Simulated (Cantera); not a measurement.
Cantera with NASA thermochemical tables; ideal gases at 1 bar, condensed phases pure. Values are per mole of reaction as written; species without (g) are pure solids or liquids, kept so even where they would boil at 1 bar.

2 K₂S → 4 K(g) + S₂(g)

```tsv
T (K)	ΔH° (kJ)	ΔS° (J/K)	ΔG° (kJ)	log10 K
775	[?]	[?]	[?]	[?]
825	1214.4	596.4	722.3	-45.73
875	1211.0	592.5	692.6	-41.34
925	[?]	[?]	[?]	[?]
975	1200.0	580.6	633.9	-33.96
1025	[?]	[?]	[?]	[?]
1075	[?]	[?]	[?]	[?]
```

Problem. Complete the blanks.

Solution. 
- 775, ΔH° (kJ): 1217.1
- 775, ΔS° (J/K): 599.8
- 775, ΔG° (kJ): 752.2
- 775, log10 K: -50.70
- 925, ΔH° (kJ): 1206.5
- 925, ΔS° (J/K): 587.5
- 925, ΔG° (kJ): 663.1
- 925, log10 K: -37.44
- 1025, ΔH° (kJ): 1190.4
- 1025, ΔS° (J/K): 571.0
- 1025, ΔG° (kJ): 605.1
- 1025, log10 K: -30.83
- 1075, ΔH° (kJ): 1178.1
- 1075, ΔS° (J/K): 559.3
- 1075, ΔG° (kJ): 576.8
- 1075, log10 K: -28.03
